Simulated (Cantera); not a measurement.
Input: 1 mol SiC, 0.0072 mol O2, 18 mol H2, a varied amount of CO2, held at 100000 Pa.

Cantera equilibrium calculation (NASA polynomials, part measured and part estimated; ideal gas, pure solids and liquids). Candidate condensed phases: C, C6H6, C7H8, C8H18, H2O, Si, SiC, SiO2; 123 gas species. Mutual solubility and eutectic melting of coexisting phases are not modelled. The tables hold silica as quartz up to 1696 K and as liquid above; real silica turns to tridymite and cristobalite and melts near 1996 K. Kinetics and transport are ignored.

Stable condensed phases, one row left out:

```
T in K \ n(CO2) in mol
         0.095  0.32  0.54  0.76  0.98   1.2   1.4   1.6   1.9   2.1   2.3   2.5
   2123      A     A     A     A     A     A     A     A     A     B     C     C
   2073      A     A     A     A     A     A     A     A     A     C     C     C
   2023      A     A     A     A     A     A     A     A     A     C     C     C
   1973      A     A     A     A     A     A     A     A     A     C     C     C
   1923      A     A     A     A     A     A     A     A     A     C     C     C
   1873      A     A     A     A     A     A     A     A     A     C     C     C
   1823      A     A     A     A     D     D     D     D     D     D     D     D
   1773      A     A     D     D     D     D     D     D     D     D     D     D
   1673      A     D     D     D     D     D     D     D     D     D     D     D
```

A: SiC; B: gas only; C: SiO2; D: SiC + SiO2.

**Question.** Give the row for 1723 K.

**Answer.** 0.095: SiC; 0.32: SiC + SiO2; 0.54: SiC + SiO2; 0.76: SiC + SiO2; 0.98: SiC + SiO2; 1.2: SiC + SiO2; 1.4: SiC + SiO2; 1.6: SiC + SiO2; 1.9: SiC + SiO2; 2.1: SiC + SiO2; 2.3: SiC + SiO2; 2.5: SiC + SiO2.
